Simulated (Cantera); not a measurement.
Cantera with NASA thermochemical tables; ideal gases at 1 bar, condensed phases pure. Values are per mole of reaction as written; species without (g) are pure solids or liquids, kept so even where they would boil at 1 bar. TiO: taken at fixed stoichiometry.

Problem. Between 300 and 673 K, where is each reaction favourable under standard conditions?
- 5 TiO + 6 Cl(g) ⇌ 2 TiCl3 + Ti3O5

Solution. 
- 5 TiO + 6 Cl(g) ⇌ 2 TiCl3 + Ti3O5: ΔG° is -1690 kJ at 300 K and -1418 kJ at 673 K; it stays negative (K > 1). ΔH° is -1900 kJ and ΔS° -716 J/K at 673 K.
